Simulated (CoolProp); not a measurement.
A single-stage vapour-compression cycle with the fluid: evaporating at 298.15 K (dew point), condensing at 331.15 K (bubble point), superheat 10 K, subcooling 0 K, compressor efficiency 0.85, no pressure losses. The same conditions are run with several fluids, on thermodynamics alone (safety and materials aside).

Model: reference Helmholtz-energy equation of state of each fluid (R22: Kamei 1995; isobutane: Bücker 2006; R11: Jacobsen 1992; 1,2-dichloroethane: Thol 2015; R142b: Lemmon 2006; acetone: Lemmon 2006), in CoolProp.

```json
[
 {"fluid": "R22", "cooling COP": "6.03", "pressure ratio": "2.23", "discharge temperature (K)": "357.6", "refrigerating effect (kJ/kg)": "___", "volumetric capacity (kJ/m³)": "6110"},
 {"fluid": "isobutane", "cooling COP": "6.44", "pressure ratio": "2.37", "discharge temperature (K)": "338.7", "refrigerating effect (kJ/kg)": "263", "volumetric capacity (kJ/m³)": "2290"},
 {"fluid": "R11", "cooling COP": "6.92", "pressure ratio": "2.80", "discharge temperature (K)": "349.8", "refrigerating effect (kJ/kg)": "157", "volumetric capacity (kJ/m³)": "925"},
 {"fluid": "1,2-dichloroethane", "cooling COP": "7.07", "pressure ratio": "4.03", "discharge temperature (K)": "361.5", "refrigerating effect (kJ/kg)": "___", "volumetric capacity (kJ/m³)": "130"},
 {"fluid": "R142b", "cooling COP": "6.57", "pressure ratio": "2.47", "discharge temperature (K)": "344.8", "refrigerating effect (kJ/kg)": "166", "volumetric capacity (kJ/m³)": "___"},
 {"fluid": "acetone", "cooling COP": "7.00", "pressure ratio": "3.52", "discharge temperature (K)": "359.5", "refrigerating effect (kJ/kg)": "476", "volumetric capacity (kJ/m³)": "339"}
]
```

**Question.** Some entries are withheld; supply them.

**Answer.** 
- R22, refrigerating effect (kJ/kg): 147
- 1,2-dichloroethane, refrigerating effect (kJ/kg): 319
- R142b, volumetric capacity (kJ/m³): 2400
